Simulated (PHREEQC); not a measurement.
A solution holds 0.0033 mol CaCl2 and 0.27 mol Na2SO4 per kg of water, at 25 °C. Closed to the air; pH follows from the charge balance.

Computed with PHREEQC (ion-association model, wateq4f.dat).

**Question.** Give the saturation index SI = log(IAP/K) of Mirabilite (Na2SO4:10H2O), Halite (NaCl), before anything precipitates. Which could form?

**Answer.** Mirabilite -1.39; Halite -4.46. All of them are undersaturated.
